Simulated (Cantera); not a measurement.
Input (Python, Cantera):

```python
import numpy as np
import cantera as ct

gas = ct.Solution("gri30.yaml")
gas.TPX = 998, 100000, {'C2H4': 1, 'O2': 2.5, 'N2': 9.4}
reactor = ct.IdealGasReactor(gas, energy="on", clone=False)
net = ct.ReactorNet([reactor])
net.rtol, net.atol = 1e-08, 1e-16
show = ['C2H4', 'O2', 'OH', 'CH4', 'CO2', 'N2O']
times = np.geomspace(4e-06, 1, 10)

steps = ct.SolutionArray(gas, extra=["t"])
rows = []
print(f"{'t/s':>10s}{'T/K':>9s}{'P/Pa':>11s}" + "".join(f"{s:>11s}" for s in show))
for t in times:
    while net.time < t:
        t_next = net.step()
        steps.append(gas.state, t=t_next)
    rows.append([np.interp(t, steps.t, y) for y in (steps.T, steps.P, *steps(*show).X.T)])
    print(f"{t:10.3e}{rows[-1][0]:9.1f}{rows[-1][1]:11.4g}" + "".join(f"{x:11.3e}" for x in rows[-1][2:]))
rate = np.gradient(steps.T, steps.t)
print("integrator steps:", len(steps.t))
if steps.T.max() > steps.T[0] + 200:
    print(f"time of steepest temperature rise: {steps.t[rate.argmax()]:.4e} s")
gas.TPX = 998, 100000, {'C2H4': 1, 'O2': 2.5, 'N2': 9.4}
gas.equilibrate("UV")
print(f"equilibrium (UV): T = {gas.T:.1f} K  " + "  ".join(f"{s} {gas[s].X[0]:.3e}" for s in show))
```

It prints:

```
       t/s      T/K       P/Pa       C2H4         O2         OH        CH4        CO2        N2O
 4.000e-06    998.0      1e+05  7.752e-02  1.938e-01  8.796e-18  4.253e-19  1.598e-25  4.276e-20
 1.592e-05    998.0      1e+05  7.752e-02  1.938e-01  2.529e-17  6.112e-18  2.544e-24  1.701e-19
 6.333e-05    998.0      1e+05  7.752e-02  1.938e-01  3.993e-17  1.047e-16  5.137e-23  6.770e-19
 2.520e-04    998.0      1e+05  7.752e-02  1.938e-01  4.923e-17  1.838e-15  1.124e-21  2.695e-18
 1.003e-03    998.0      1e+05  7.752e-02  1.938e-01  8.466e-17  2.496e-14  2.330e-20  1.074e-17
 3.989e-03    998.0      1e+05  7.752e-02  1.938e-01  1.519e-16  2.691e-13  6.049e-19  4.311e-17
 1.587e-02    998.0      1e+05  7.752e-02  1.938e-01  2.682e-16  2.029e-12  1.621e-17  1.816e-16
 6.316e-02    998.0      1e+05  7.752e-02  1.938e-01  1.690e-15  2.775e-11  6.352e-16  1.119e-15
 2.513e-01    998.0      1e+05  7.752e-02  1.938e-01  1.775e-11  9.937e-08  1.743e-11  1.223e-12
 1.000e+00   2927.8  3.149e+05  4.110e-21  9.597e-03  1.641e-02  5.425e-14  5.859e-02  8.016e-07
integrator steps: 2309
time of steepest temperature rise: 2.7368e-01 s
equilibrium (UV): T = 2927.8 K  C2H4 4.411e-21  O2 9.597e-03  OH 1.641e-02  CH4 6.897e-14  CO2 5.859e-02  N2O 8.016e-07
```

Computed with Cantera and GRI-Mech 3.0 (53 species, 325 reactions). GRI-Mech 3.0 was tuned for natural gas; its chemistry of ethylene as a main component is partial and can be far from experiment. Below about 1000 K GRI-Mech 3.0 lacks low-temperature oxidation paths.
